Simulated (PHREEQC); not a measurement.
Cooling-tower water

Synthetic water in mg/L, 90 °C, pH 6.55, pe 8:

```tsv
constituent	mg/L
Na	347
K	53.4
Ca	29.8
Mg	15.8
Cl	186
S(6) as SO4	606
Alkalinity as HCO3	117
O(0) (dissolved oxygen)	8.32
Ba	1.25
Cd	2.83
N(5) as NO3	0.169
Li	0.0143
```

Valence states are taken as typed.

Equilibrium calculation in PHREEQC: ion-association model, phreeqc.dat.

| Property | Value |
|---|---|
| ionic strength | 0.0242 mol/kgw |
| specific conductance | 5500 µS/cm |
| charge-balance error | -1.3 % |

```tsv
species	molality	activity	log γ
Na+	0.0148	0.0125	-0.073
SO4-2	0.00538	0.00277	-0.289
Cl-	0.00525	0.00441	-0.076
HCO3-	0.00188	0.00160	-0.071
K+	0.00130	0.00109	-0.076
CO2	0.00107	0.00108	0.002
Ca+2	0.000531	0.000276	-0.284
MgSO4	0.000370	0.000372	0.002
```

This is a speciation only: nothing precipitates in the calculation. Saturation is exceeded, for instance for Barite, Otavite; the values hold only as long as no solid forms. Species that the database lacks are ignored. At this temperature some constants are extrapolated from 25 °C, and those without enthalpy data are left unchanged.
